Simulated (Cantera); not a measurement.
Input (Python, Cantera) and output of one run.

```python
import numpy as np
import cantera as ct

gas_names = """
    SF6 F SF4 Mg S2
""".split()
cond_names = """
    MgF2(s) MgF2(L) MgS(s) Mg(cr) Mg(L)
""".split()


# ... load() reads the species with a 1 bar reference pressure and builds the phases ...
species = {s.name: s for s in load("nasa_gas.yaml", gas_names) + load("nasa_condensed.yaml", cond_names)}
# Each term lists the table entries of one substance; the one whose range holds T is used.
reactions = {
    'SF6(g) + MgF2 = MgS + 8 F(g)':
        [(-1, ['SF6']), (-1, ['MgF2(s)', 'MgF2(L)']), (1, ['MgS(s)']), (8, ['F'])],
    'MgS + 4 F(g) = Mg + SF4(g)':
        [(-1, ['MgS(s)']), (-4, ['F']), (1, ['Mg(cr)', 'Mg(L)']), (1, ['SF4'])],
    'SF6(g) + Mg = MgS + 6 F(g)':
        [(-1, ['SF6']), (-1, ['Mg(cr)', 'Mg(L)']), (1, ['MgS(s)']), (6, ['F'])],
    '2 SF4(g) + 4 Mg(g) = 4 MgF2 + S2(g)':
        [(-2, ['SF4']), (-4, ['Mg']), (4, ['MgF2(s)', 'MgF2(L)']), (1, ['S2'])],
}


def pick(names, T):
    return next(species[n] for n in names if species[n].thermo.min_temp <= T <= species[n].thermo.max_temp)


results = []
for label, terms in reactions.items():
    print(label)
    print("     T/K   dH/kJ  dS/(J/K)   dG/kJ   log10 K")
    for T in [300, 1048, 1098, 1148, 1198, 1248, 1298, 1348, 1398, 1448, 1498, 1548]:
        used = [(nu, pick(names, T)) for nu, names in terms]
        dH = sum(nu * s.thermo.h(T) for nu, s in used) / 1e6
        dS = sum(nu * s.thermo.s(T) for nu, s in used) / 1e3
        dG = dH - T * dS / 1e3
        logK = -dG * 1e6 / (ct.gas_constant * T * np.log(10))
        results.append((label, T, dH, dS, dG, logK, [s.name for _, s in used]))
        print(f"{T:8g} {dH:8.1f} {dS:8.1f} {dG:8.1f} {logK:8.2f}")
```

Output:

```
SF6(g) + MgF2 = MgS + 8 F(g)
     T/K   dH/kJ  dS/(J/K)   dG/kJ   log10 K
     300   2634.3    972.0   2342.7  -407.89
    1048   2644.7    999.1   1597.6   -79.63
    1098   2644.2    998.7   1547.7   -73.63
    1148   2643.7    998.2   1497.8   -68.15
    1198   2643.2    997.7   1447.9   -63.13
    1248   2642.6    997.3   1398.0   -58.51
    1298   2642.0    996.8   1348.2   -54.25
    1348   2641.3    996.3   1298.3   -50.31
    1398   2640.6    995.8   1248.5   -46.65
    1448   2639.9    995.3   1198.7   -43.24
    1498   2639.2    994.8   1149.0   -40.06
    1548   2579.6    956.0   1099.7   -37.11
MgS + 4 F(g) = Mg + SF4(g)
     T/K   dH/kJ  dS/(J/K)   dG/kJ   log10 K
     300   -735.1   -353.4   -629.1   109.53
    1048   -734.8   -362.3   -355.1    17.70
    1098   -734.7   -362.2   -337.0    16.03
    1148   -734.6   -362.1   -318.9    14.51
    1198   -734.5   -362.0   -300.8    13.11
    1248   -734.4   -362.0   -282.7    11.83
    1298   -734.3   -361.9   -264.6    10.65
    1348   -734.2   -361.8   -246.5     9.55
    1398   -734.1   -361.7   -228.4     8.53
    1448   -734.0   -361.6   -210.3     7.59
    1498   -733.9   -361.6   -192.2     6.70
    1548   -733.8   -361.5   -174.2     5.88
SF6(g) + Mg = MgS + 6 F(g)
     T/K   dH/kJ  dS/(J/K)   dG/kJ   log10 K
     300   1351.2    679.1   1147.5  -199.79
    1048   1354.8    698.3    623.1   -31.05
    1098   1354.6    698.0    588.1   -27.98
    1148   1354.3    697.8    553.3   -25.17
    1198   1354.0    697.5    518.4   -22.60
    1248   1353.7    697.3    483.5   -20.24
    1298   1353.4    697.0    448.6   -18.05
    1348   1353.0    696.8    413.8   -16.03
    1398   1352.7    696.5    379.0   -14.16
    1448   1352.3    696.2    344.1   -12.41
    1498   1351.9    696.0    309.3   -10.79
    1548   1351.5    695.7    274.6    -9.26
2 SF4(g) + 4 Mg(g) = 4 MgF2 + S2(g)
     T/K   dH/kJ  dS/(J/K)   dG/kJ   log10 K
     300  -3430.6   -736.4  -3209.7   558.85
    1048  -3386.1   -665.4  -2688.8   134.01
    1098  -3382.6   -662.1  -2655.6   126.33
    1148  -3379.1   -659.0  -2622.6   119.33
    1198  -3375.5   -655.9  -2589.7   112.91
    1248  -3371.9   -653.0  -2557.0   107.02
    1298  -3368.2   -650.1  -2524.4   101.59
    1348  -3364.5   -647.3  -2492.0    96.56
    1398  -3360.7   -644.5  -2459.7    91.90
    1448  -3356.9   -641.9  -2427.5    87.57
    1498  -3353.1   -639.2  -2395.5    83.53
    1548  -3113.9   -483.5  -2365.4    79.82
```

Standard-state values (1 bar) from the NASA 1993 polynomials, evaluated with Cantera. Condensed species are held in their standard states even where they would react or evaporate.
